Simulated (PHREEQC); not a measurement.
PHREEQC input (Pitzer model, pitzer.dat):

```
SOLUTION 1
  temp 25
  units mol/kgw
  pH 7 charge
  Cl 1.57
  Ca 0.69
  Sr 0.095
  Br 0.29
  K 0.29
END
```

Output:

```
Initial solution 1.

-----------------------------Solution composition------------------------------

	Elements           Molality       Moles

	Br                2.900e-01   2.900e-01
	Ca                6.900e-01   6.900e-01
	Cl                1.570e+00   1.570e+00
	K                 2.900e-01   2.900e-01
	Sr                9.500e-02   9.500e-02

----------------------------Description of solution----------------------------

                                       pH  =   6.532      Charge balance
                                       pe  =   4.000
    Specific Conductance (µS/cm,  25°C)  = 100443
                        Density (g/cm³)  =   1.09136
                               Volume (L)  =   1.03188
                        Activity of water  =   0.948
                 Ionic strength (mol/kgw)  =   2.645e+00
                       Mass of water (kg)  =   1.000e+00
                 Total alkalinity (eq/kg)  =  -5.802e-17
                       Temperature (°C)  =  25.00
                  Electrical balance (eq)  =  -1.554e-15
 Percent error, 100*(Cat-|An|)/(Cat+|An|)  =  -0.00
                               Iterations  =   6
                         Gamma iterations  =   4
                      Osmotic coefficient  =   1.00107
                         Density of water  =   0.99704
                                  Total H  = 1.110124e+02
                                  Total O  = 5.550622e+01

----------------------------Distribution of species----------------------------

                                                    MacInnes  MacInnes
                                MacInnes       Log       Log       Log    mole V
   Species          Molality    Activity  Molality  Activity     Gamma  cm³/mol

   H+              2.276e-07   2.938e-07    -6.643    -6.532     0.111      0.00
   OH-             2.276e-07   3.268e-08    -6.643    -7.486    -0.843      0.28
   H2O             5.551e+01   9.484e-01     1.744    -0.023     0.000     18.07
Br            2.900e-01
   Br-             2.900e-01   1.855e-01    -0.538    -0.732    -0.194     25.83
Ca            6.900e-01
   Ca+2            6.900e-01   2.265e-01    -0.161    -0.645    -0.484    -15.64
Cl            1.570e+00
   Cl-             1.570e+00   8.941e-01     0.196    -0.049    -0.245     19.46
K             2.900e-01
   K+              2.900e-01   1.879e-01    -0.538    -0.726    -0.188     10.63
Sr            9.500e-02
   Sr+2            9.500e-02   2.947e-02    -1.022    -1.531    -0.508    -15.02

------------------------------Saturation indices-------------------------------

  Phase               SI** log IAP   log K(298 K,   1 atm)

  H2O(g)           -1.53     -0.02    1.50  H2O
  Portlandite     -10.43    -15.62   -5.19  Ca(OH)2
  Sylvite          -1.68     -0.77    0.90  KCl

**For a gas, SI = log10(fugacity). Fugacity = pressure * phi / 1 atm.
  For ideal gases, phi = 1.
```

This is a speciation only: nothing precipitates in the calculation. Rows of some solids may be left out of the saturation table. The pe isn't typed and stays at its default of 4, so the indices of metals, sulfur and redox gases mean little.
